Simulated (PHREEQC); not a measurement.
Dissolve 0.0014 mol H3AsO3, 0.014 mol H2SO4 and 7e-05 mol CaCl2 per kg of water at 90 °C. It is in equilibrium with CO2 at log p = -3.5 (atm). Otherwise closed; pH follows from the charge balance.

Equilibrium calculation in PHREEQC: ion-association model, wateq4f.dat.

Q: The ionic strength comes out as 0.0189 mol/kgw. What activity coefficients do Ca+2, Cl-, HSO4-, H4AsO3+, H+ get?

A: Ca+2 0.55, Cl- 0.85, HSO4- 0.86, H4AsO3+ 0.86, H+ 0.88.

This is a speciation only: nothing precipitates in the calculation. Species that the database lacks are ignored. At this temperature some constants are extrapolated from 25 °C, and those without enthalpy data are left unchanged.
